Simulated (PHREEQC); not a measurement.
PHREEQC input (ion-association model, wateq4f.dat):

```
SOLUTION_MASTER_SPECIES
  Tma  Tma+  0  Tma  74.145  # tetramethylammonium, taken as a free cation
SOLUTION_SPECIES
  Tma+ = Tma+
    -log_k 0
    -gamma 4.0 0
SOLUTION 1
  temp 70
  units mol/kgw
  pH 7 charge
  S(6) 0.0067
  Zn 0.0067
  F 0.39
  Tma 0.23
  K 0.16
END
```

Output (species under 1e-08 mol/kgw left out):

```
Initial solution 1.

-----------------------------Solution composition------------------------------

	Elements           Molality       Moles

	F                 3.900e-01   3.900e-01
	K                 1.600e-01   1.600e-01
	S(6)              6.700e-03   6.700e-03
	Tma               2.300e-01   2.300e-01
	Zn                6.700e-03   6.700e-03

----------------------------Description of solution----------------------------

                                       pH  =   7.075      Charge balance
                                       pe  =   4.000
                        Activity of water  =   0.987
                 Ionic strength (mol/kgw)  =   4.038e-01
                       Mass of water (kg)  =   1.000e+00
                 Total alkalinity (eq/kg)  =   3.034e-13
                       Temperature (°C)  =  70.00
                  Electrical balance (eq)  =   1.199e-11
 Percent error, 100*(Cat-|An|)/(Cat+|An|)  =   0.00
                               Iterations  =   4
                                  Total H  = 1.110128e+02
                                  Total O  = 5.553321e+01

----------------------------Distribution of species----------------------------

                                               Log       Log       Log    mole V
   Species          Molality    Activity  Molality  Activity     Gamma  cm³/mol

   OH-             2.882e-06   1.807e-06    -5.540    -5.743    -0.203     (0)
   H+              1.113e-07   8.418e-08    -6.953    -7.075    -0.121      0.00
   H2O             5.551e+01   9.866e-01     1.744    -0.006     0.000     18.43
F             3.900e-01
   F-              3.855e-01   2.416e-01    -0.414    -0.617    -0.203     (0)
   ZnF+            4.158e-03   2.949e-03    -2.381    -2.530    -0.149     (0)
   HF2-            1.235e-04   7.743e-05    -3.908    -4.111    -0.203     (0)
   HF              6.674e-05   7.324e-05    -4.176    -4.135     0.040     (0)
K             1.600e-01
   K+              1.581e-01   1.005e-01    -0.801    -0.998    -0.197     (0)
   KSO4-           1.890e-03   1.294e-03    -2.724    -2.888    -0.165     (0)
S(6)          6.700e-03
   SO4-2           4.662e-03   9.261e-04    -2.331    -3.033    -0.702     (0)
   KSO4-           1.890e-03   1.294e-03    -2.724    -2.888    -0.165     (0)
   ZnSO4           1.413e-04   1.550e-04    -3.850    -3.810     0.040     (0)
   Zn(SO4)2-2      3.414e-06   8.637e-07    -5.467    -6.064    -0.597     (0)
   HSO4-           3.553e-08   2.343e-08    -7.449    -7.630    -0.181     (0)
Tma           2.300e-01
   Tma+            2.300e-01   1.481e-01    -0.638    -0.829    -0.191     (0)
Zn            6.700e-03
   ZnF+            4.158e-03   2.949e-03    -2.381    -2.530    -0.149     (0)
   Zn+2            2.211e-03   5.285e-04    -2.655    -3.277    -0.622     (0)
   ZnOH+           1.859e-04   1.318e-04    -3.731    -3.880    -0.149     (0)
   ZnSO4           1.413e-04   1.550e-04    -3.850    -3.810     0.040     (0)
   Zn(SO4)2-2      3.414e-06   8.637e-07    -5.467    -6.064    -0.597     (0)
   Zn(OH)2         8.327e-07   9.139e-07    -6.079    -6.039     0.040     (0)

------------------------------Saturation indices-------------------------------

  Phase               SI** log IAP   log K(343 K,   1 atm)

  Bianchite        -4.57     -6.35   -1.78  ZnSO4:6H2O
  Goslarite        -4.71     -6.35   -1.64  ZnSO4:7H2O
  H2(g)           -22.15    -25.47   -3.32  H2
  H2O(g)           -0.50     -0.01    0.50  H2O
  O2(g)           -25.75    -28.84   -3.09  O2
  Zincite(c)        1.83     10.87    9.04  ZnO
  Zincosite        -7.47     -6.31    1.16  ZnSO4
  Zn(OH)2-a        -1.59     10.86   12.45  Zn(OH)2
  Zn(OH)2-b        -0.89     10.86   11.75  Zn(OH)2
  Zn(OH)2-c        -1.34     10.86   12.20  Zn(OH)2
  Zn(OH)2-e        -0.64     10.86   11.50  Zn(OH)2
  Zn(OH)2-g        -0.85     10.86   11.71  Zn(OH)2
  Zn2(OH)2SO4      -2.95      4.55    7.50  Zn2(OH)2SO4
  Zn3O(SO4)2      -14.81     -1.75   13.06  ZnO:2ZnSO4
  Zn4(OH)6SO4      -2.13     26.27   28.40  Zn4(OH)6SO4
  ZnF2             -1.73     -4.51   -2.78  ZnF2
  ZnMetal         -33.50    -11.28   22.22  Zn
  ZnO(a)           -0.44     10.87   11.31  ZnO
  ZnSO4:H2O        -4.72     -6.32   -1.59  ZnSO4:H2O

**For a gas, SI = log10(fugacity). Fugacity = pressure * phi / 1 atm.
  For ideal gases, phi = 1.
```

This is a speciation only: nothing precipitates in the calculation. The solution is supersaturated, for example in Zincite(c) (slow to form), so a real one may precipitate; this is no full list. (CH3)4N+ isn't in the database: it is added as a free cation with an ion size of 4 Å. Away from 25 °C the constants follow the database's enthalpies or fits; those with neither stay at their 25 °C values. Rows of some solids may be left out of the saturation table. The pe isn't typed and stays at its default of 4, so the indices of metals, sulfur and redox gases mean little. Solids whose constants lack an enthalpy keep their 25 °C log K in the table.
